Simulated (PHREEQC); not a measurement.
Part of a PHREEQC output (ion-association model, phreeqc.dat) (species under 1e-09 mol/kgw left out):

```
Initial solution 1.

-----------------------------Solution composition------------------------------

	Elements           Molality       Moles

	Cd                8.700e-03   8.700e-03
	Cl                3.993e-02   3.993e-02
	K                 2.250e-02   2.250e-02

----------------------------Description of solution----------------------------

                                       pH  =   4.544      Charge balance
                                       pe  =   4.000
    Specific Conductance (µS/cm,  30°C)  = 4485
                        Density (g/cm³)  =   0.99809
                               Volume (L)  =   1.00520
                        Activity of water  =   0.999
                 Ionic strength (mol/kgw)  =   3.701e-02
                       Mass of water (kg)  =   1.000e+00
                 Total alkalinity (eq/kg)  =  -3.300e-05
                       Temperature (°C)  =  30.00
                  Electrical balance (eq)  =   1.963e-12
 Percent error, 100*(Cat-|An|)/(Cat+|An|)  =   0.00
                               Iterations  =   6
                                  Total H  = 1.110125e+02
                                  Total O  = 5.550622e+01

----------------------------Distribution of species----------------------------

                                               Log       Log       Log    mole V
   Species          Molality    Activity  Molality  Activity     Gamma  cm³/mol

   H+              3.308e-05   2.861e-05    -4.480    -4.544    -0.063      0.00
   H2O             5.551e+01   9.989e-01     1.744    -0.000     0.000     18.09
Cd            8.700e-03
   CdCl+           5.043e-03   4.221e-03    -2.297    -2.375    -0.077      7.44
   Cd+2            3.145e-03   1.543e-03    -2.502    -2.812    -0.309    -18.10
   CdCl2           5.004e-04   5.047e-04    -3.301    -3.297     0.004     23.14
   CdCl3-          1.154e-05   9.659e-06    -4.938    -5.015    -0.077     66.15
   CdOHCl          6.702e-08   6.760e-08    -7.174    -7.170     0.004     (0)
   CdOH+           7.712e-09   6.455e-09    -8.113    -8.190    -0.077     (0)
Cl            3.993e-02
   Cl-             3.385e-02   2.817e-02    -1.470    -1.550    -0.080     18.35
   CdCl+           5.043e-03   4.221e-03    -2.297    -2.375    -0.077      7.44
   CdCl2           5.004e-04   5.047e-04    -3.301    -3.297     0.004     23.14
   CdCl3-          1.154e-05   9.659e-06    -4.938    -5.015    -0.077     66.15
   CdOHCl          6.702e-08   6.760e-08    -7.174    -7.170     0.004     (0)
K             2.250e-02
   K+              2.250e-02   1.869e-02    -1.648    -1.728    -0.080      9.30

------------------------------Saturation indices-------------------------------

  Phase               SI** log IAP   log K(303 K,   1 atm)

  Cd(OH)2          -7.38      6.27   13.65  Cd(OH)2
  H2(g)           -17.15    -20.26   -3.11  H2
  H2O(g)           -1.38     -0.00    1.38  H2O
  O2(g)           -47.35    -50.28   -2.93  O2
  Sylvite          -4.20     -3.28    0.92  KCl

**For a gas, SI = log10(fugacity). Fugacity = pressure * phi / 1 atm.
  For ideal gases, phi = 1.
```

Problem. What share of the Cl does its main species hold, and what mean charge does dissolved Cl carry?

Solution. Cl- holds 85 % of the Cl; over all its species the charge per Cl is -0.72.

Precipitation was switched off in this run. Rows of some solids may be left out of the saturation table. The pe isn't typed and stays at its default of 4, so the indices of metals, sulfur and redox gases mean little. The printed conductance leaves out ions that have no diffusion coefficient in the database.
